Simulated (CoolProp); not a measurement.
The fluid at 333.24 K and 0.0455 MPa flows at 2.6 m/s in a round tube of 20 mm bore and 0.25 µm roughness, fully developed (64/Re and Nu = 3.66 if laminar; Colebrook and Gnielinski if turbulent). The same conditions are run with several fluids, on thermodynamics alone (safety and materials aside).

The numbers come from the reference Helmholtz-energy equation of state of each fluid (isopentane: Lemmon 2006; propane: Lemmon 2009; nitrogen: Span 2000; cyclopentane: Gedanitz 2015) in CoolProp.

```json
[
 {"fluid": "isopentane", "Reynolds number": "7980", "Darcy friction factor": "0.0328", "pressure drop (Pa/m)": "6.66", "heat-transfer coefficient (W/(m² K))": "23.4", "mass flow (kg/h)": "3.53"},
 {"fluid": "propane", "Reynolds number": "4170", "Darcy friction factor": "0.0394", "pressure drop (Pa/m)": "4.85", "heat-transfer coefficient (W/(m² K))": "15.4", "mass flow (kg/h)": "2.14"},
 {"fluid": "nitrogen", "Reynolds number": "1230", "Darcy friction factor": "0.0519", "pressure drop (Pa/m)": "4.03", "heat-transfer coefficient (W/(m² K))": "5.18", "mass flow (kg/h)": "1.35"},
 {"fluid": "cyclopentane", "Reynolds number": "7350", "Darcy friction factor": "0.0336", "pressure drop (Pa/m)": "6.63", "heat-transfer coefficient (W/(m² K))": "17.4", "mass flow (kg/h)": "3.43"}
]
```

Transport values come from each fluid's own correlations; those of isopentane, cyclopentane are estimates that may be off by 10 % or more.
